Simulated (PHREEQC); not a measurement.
A solution holds 0.13 mol/kgw LiI, 0.019 mol/kgw H3BO3 and 0.21 mol/kgw (CH3)4NCl, at 25 °C. Closed to the air; pH follows from the charge balance.

Equilibrium calculation in PHREEQC: ion-association model, wateq4f.dat.

This is a speciation only: nothing precipitates in the calculation.

Predict the pH.

pH 5.42.

(CH3)4N+ isn't in the database: it is added as a free cation with an ion size of 4 Å.
